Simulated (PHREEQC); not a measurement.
Solution (20 °C): 0.024 mol/kgw HF, 3.5e-05 mol/kgw (CH3)4NF, 0.026 mol/kgw (NH4)2SiF6 and 0.048 mol/kgw H3PO4. Closed to the air; pH follows from the charge balance.

Model: ion-association model, wateq4f.dat, run in PHREEQC.

```json
[
 {"quantity": "pH", "before": "1.80", "after": "1.24"},
 {"quantity": "H3PO4 (mol/kgw)", "before": "0.0302", "after": "0.410"},
 {"quantity": "HF (mol/kgw)", "before": "0.0200", "after": "0.0208"},
 {"quantity": "H2PO4- (mol/kgw)", "before": "0.0178", "after": "0.0700"},
 {"quantity": "H2F2 (mol/kgw)", "before": "0.00128", "after": "0.00140"},
 {"quantity": "SI of Quartz (SiO2)", "before": "-2.98", "after": "-2.06"}
]
```

Problem. Which change was made?
A) (CH3)4NF from 3.5e-05 to 0.000175 mol/kgw
B) H3PO4 from 0.048 to 0.48 mol/kgw
C) diluted 10-fold with water
D) HF left out

Solution. B, H3PO4 from 0.048 to 0.48 mol/kgw

Precipitation was switched off in this run. (CH3)4N+ isn't in the database: it is added as a free cation with an ion size of 4 Å. H3PO4, which wateq4f.dat lacks, is added to it with the constant of phreeqc.dat. SiF6-2 is the database's only silicon fluoride.
